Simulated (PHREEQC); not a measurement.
Synthetic water in mmol/kgw, 25 °C, pH 8.19:

```
constituent           mmol/kgw
--------------------  --------
Na                         100
K                         21.4
Ca                        1.73
Mg                         4.9
Cl                         101
S(6)                      15.4
Alkalinity (meq/kgw)    0.0341
Ba                        0.02
B                       0.0434
Si                       0.393
```

Valence states are taken as typed.

All values are PHREEQC results (Pitzer model, pitzer.dat), not measurements.

```
Property                      Value
--------------------  -------------
ionic strength        0.155 mol/kgw
specific conductance    13600 µS/cm
density                 1.003 g/cm³
osmotic coefficient           0.898
charge-balance error          1.1 %
```

```json
[
 {"species": "Cl-", "molality": "0.101", "activity": "0.0743", "log γ": "-0.133"},
 {"species": "Na+", "molality": "0.100", "activity": "0.0753", "log γ": "-0.123"},
 {"species": "K+", "molality": "0.0214", "activity": "0.0158", "log γ": "-0.132"},
 {"species": "SO4-2", "molality": "0.0154", "activity": "0.00383", "log γ": "-0.604"},
 {"species": "Mg+2", "molality": "0.00490", "activity": "0.00145", "log γ": "-0.528"},
 {"species": "Ca+2", "molality": "0.00173", "activity": "0.000464", "log γ": "-0.571"},
 {"species": "H4SiO4", "molality": "0.000380", "activity": "0.000385", "log γ": "0.006"}
]
```

Precipitation was switched off in this run. Examples of supersaturated solids here: Barite. Others may be too. Species that the database lacks are ignored.
